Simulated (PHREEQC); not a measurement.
Predominance of Mn at 25 °C: total Mn 8e-07 mol/kgw, in an inert sodium salt; pH is set by adding NaOH or an inert acid, and the ionic strength runs from 0.10 to 0.63 mol/kgw over the map. No CO2 enters from the air. The second axis is log10 of total C(4) in mol/kgw; Mn is present as Mn(2), closed to oxygen. Solids allowed: Rhodochrosite, Pyrochroite. Others were left out.  Each point names the form that holds most of the Mn.

All values are PHREEQC results (ion-association model, wateq4f.dat), not measurements.

### Question
Which form predominates at each of these points? (1) pH 11.31, log total C(4) -1.83; (2) pH 13, log total C(4) -6; (3) pH 6.25, log total C(4) -2.25; (4) pH 6.25, log total C(4) -1.83; (5) pH 11.88, log total C(4) -4.33.

### Answer
(1) MnCO3 (aq); (2) Pyrochroite (solid); (3) Mn+2; (4) Mn+2; (5) Pyrochroite (solid).

Phases and species missing from the database can't appear, and slow reactions may keep a real system off this map.
